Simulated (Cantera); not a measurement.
A perfectly stirred reactor is fed with C2H4 : O2 : N2 = 1 : 3.41 : 18.1 (molar parts), equivalence ratio 0.88, at 10.0 bar; it is adiabatic with a 350 K inlet, and is followed from long to short residence time, starting on the burning branch (τ in s: 0.24, 0.11, 0.046, 0.02, 0.0087, 0.0038, 0.0017, 0.00072, 0.00031, 0.00014, 6e-05).

Model: GRI-Mech 3.0 (53 species, 325 reactions), integrated in Cantera. GRI-Mech 3.0 was tuned for natural gas; its chemistry of ethylene as a main component is partial and can be far from experiment.

x: mole fraction; the columns are a selection and need not sum to one.

```json
[
 {"τ (s)": "0.24", "T (K)": "1982", "x C2H4": "5.95e-7", "x O2": "0.0181", "x CH2O": "3.88e-8", "x H2O": "0.0885", "x C2H6": "<1e-12", "x NO2": "4.50e-7", "x C2H2": "1.25e-6"},
 {"τ (s)": "0.11", "T (K)": "1981", "x C2H4": "1.21e-6", "x O2": "0.0182", "x CH2O": "7.96e-8", "x H2O": "0.0884", "x C2H6": "<1e-12", "x NO2": "3.22e-7", "x C2H2": "2.39e-6"},
 {"τ (s)": "0.046", "T (K)": "1979", "x C2H4": "___", "x O2": "0.0183", "x CH2O": "___", "x H2O": "0.0883", "x C2H6": "2.62e-12", "x NO2": "___", "x C2H2": "___"},
 {"τ (s)": "0.020", "T (K)": "1976", "x C2H4": "4.85e-6", "x O2": "0.0185", "x CH2O": "3.35e-7", "x H2O": "0.0882", "x C2H6": "8.87e-12", "x NO2": "2.30e-7", "x C2H2": "7.36e-6"},
 {"τ (s)": "0.0087", "T (K)": "1971", "x C2H4": "8.87e-6", "x O2": "0.0187", "x CH2O": "6.43e-7", "x H2O": "0.0880", "x C2H6": "2.87e-11", "x NO2": "2.26e-7", "x C2H2": "1.12e-5"},
 {"τ (s)": "0.0038", "T (K)": "1962", "x C2H4": "1.57e-5", "x O2": "0.0192", "x CH2O": "1.21e-6", "x H2O": "0.0876", "x C2H6": "9.04e-11", "x NO2": "2.22e-7", "x C2H2": "1.60e-5"},
 {"τ (s)": "0.0017", "T (K)": "1949", "x C2H4": "___", "x O2": "0.0198", "x CH2O": "___", "x H2O": "0.0872", "x C2H6": "2.77e-10", "x NO2": "2.05e-7", "x C2H2": "___"},
 {"τ (s)": "0.00072", "T (K)": "1928", "x C2H4": "4.71e-5", "x O2": "0.0210", "x CH2O": "4.34e-6", "x H2O": "0.0865", "x C2H6": "9.43e-10", "x NO2": "1.77e-7", "x C2H2": "3.07e-5"},
 {"τ (s)": "0.00031", "T (K)": "1896", "x C2H4": "8.33e-5", "x O2": "0.0228", "x CH2O": "8.32e-6", "x H2O": "0.0855", "x C2H6": "3.38e-9", "x NO2": "1.46e-7", "x C2H2": "4.28e-5"},
 {"τ (s)": "0.00014", "T (K)": "1852", "x C2H4": "0.000150", "x O2": "0.0255", "x CH2O": "1.58e-5", "x H2O": "0.0842", "x C2H6": "1.28e-8", "x NO2": "1.17e-7", "x C2H2": "6.04e-5"},
 {"τ (s)": "6.0e-5", "T (K)": "1775", "x C2H4": "0.000326", "x O2": "0.0306", "x CH2O": "3.56e-5", "x H2O": "0.0824", "x C2H6": "7.58e-8", "x NO2": "7.81e-8", "x C2H2": "9.61e-5"}
]
```

### Question
Fill in the missing entries.

### Answer

- 0.046, x C2H4: 2.53e-6
- 0.046, x CH2O: 1.70e-7
- 0.046, x NO2: 2.53e-7
- 0.046, x C2H2: 4.48e-6
- 0.0017, x C2H4: 2.67e-5
- 0.0017, x CH2O: 2.24e-6
- 0.0017, x C2H2: 2.21e-5
